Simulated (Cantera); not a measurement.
Standard-state values (1 bar) from the NASA 1993 polynomials, evaluated with Cantera. Values are per mole of reaction as written; species without (g) are pure solids or liquids, kept so even where they would boil at 1 bar. VN, VO: taken at fixed stoichiometry.

Between 1225 and 2025 K, where is each reaction favourable under standard conditions?
- VO2(g) + 4 NO(g) = 3 NO2(g) + VN
- 3 VO2(g) = V2O5 + VO


- VO2(g) + 4 NO(g) = 3 NO2(g) + VN: ΔG° is 179 kJ at 1225 K and 444 kJ at 2025 K; it stays positive (K < 1). ΔH° is -212 kJ and ΔS° -324 J/K at 2025 K.
- 3 VO2(g) = V2O5 + VO: ΔG° is -586 kJ at 1225 K and -234 kJ at 2025 K; it stays negative (K > 1). ΔH° is -1083 kJ and ΔS° -419 J/K at 2025 K.
